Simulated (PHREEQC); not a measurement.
Part of a PHREEQC output (ion-association model, phreeqc.dat) (species under 1e-09 mol/kgw left out):

```
Initial solution 1.

-----------------------------Solution composition------------------------------

	Elements           Molality       Moles

	C(4)              3.647e-02   3.647e-02  Equilibrium with CO2(g)
	Li                2.600e-03   2.600e-03
	Si                3.800e-05   3.800e-05

----------------------------Description of solution----------------------------

                                       pH  =   5.215      Charge balance
                                       pe  =   4.000
    Specific Conductance (µS/cm,  25°C)  = 210
                        Density (g/cm³)  =   0.99749
                               Volume (L)  =   1.00419
                        Activity of water  =   0.999
                 Ionic strength (mol/kgw)  =   2.606e-03
                       Mass of water (kg)  =   1.000e+00
                 Total alkalinity (eq/kg)  =   2.600e-03
                       Total CO2 (mol/kg)  =   3.647e-02
                       Temperature (°C)  =  25.00
                  Electrical balance (eq)  =  -1.883e-14
 Percent error, 100*(Cat-|An|)/(Cat+|An|)  =  -0.00
                               Iterations  =  10
                                  Total H  = 1.110152e+02
                                  Total O  = 5.558191e+01

----------------------------Distribution of species----------------------------

                                               Log       Log       Log    mole V
   Species          Molality    Activity  Molality  Activity     Gamma  cm³/mol

   H+              6.423e-06   6.097e-06    -5.192    -5.215    -0.023      0.00
   OH-             1.756e-09   1.659e-09    -8.756    -8.780    -0.025     -4.09
   H2O             5.551e+01   9.993e-01     1.744    -0.000     0.000     18.07
C(4)          3.647e-02
   CO2             3.382e-02   3.384e-02    -1.471    -1.471     0.000     34.43
   HCO3-           2.606e-03   2.467e-03    -2.584    -2.608    -0.024     24.71
   (CO2)2          2.101e-05   2.102e-05    -4.678    -4.677     0.000     68.87
   CO3-2           2.364e-08   1.898e-08    -7.626    -7.722    -0.096     -5.20
Li            2.600e-03
   Li+             2.600e-03   2.462e-03    -2.585    -2.609    -0.024     -1.39
Si            3.800e-05
   H4SiO4          3.800e-05   3.802e-05    -4.420    -4.420     0.000     52.08

------------------------------Saturation indices-------------------------------

  Phase               SI** log IAP   log K(298 K,   1 atm)

  Chalcedony       -0.87     -4.42   -3.55  SiO2
  CO2(g)           -0.00     -1.47   -1.47  CO2	 Pressure   1.0 atm, phi 0.994
  H2(g)           -18.48    -21.58   -3.10  H2
  H2O(g)           -1.50     -0.00    1.50  H2O
  O2(g)           -46.33    -49.22   -2.89  O2
  Quartz           -0.44     -4.42   -3.98  SiO2
  SiO2(a)          -1.71     -4.42   -2.71  SiO2

**For a gas, SI = log10(fugacity). Fugacity = pressure * phi / 1 atm.
  For ideal gases, phi = 1.
```

### Question
What share of the C does its main species hold, and what mean charge does dissolved C carry?

### Answer
CO2 holds 93 % of the C; over all its species the charge per C is -0.07.

This is a speciation only: nothing precipitates in the calculation. Rows of some solids may be left out of the saturation table. The pe isn't typed and stays at its default of 4, so the indices of metals, sulfur and redox gases mean little.
